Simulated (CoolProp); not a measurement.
Model: reference Helmholtz-energy equation of state, Akasaka 2012, in CoolProp.

Q: Give the vapour pressure (bar), vapour density (kg/m³), enthalpy of vaporisation (kJ/kg) of saturated CF3OCH3 (HFE-143m) at 311.4, 330.8, 356.7 K.

A: 
| T (K) | p (bar) | vapour density (kg/m³) | enthalpy of vaporisation (kJ/kg) |
|---|---|---|---|
| 311.4 | 8.31 | 40.1 | 166 |
| 330.8 | 13.5 | 67.9 | 144 |
| 356.7 | 23.9 | 139 | 105 |
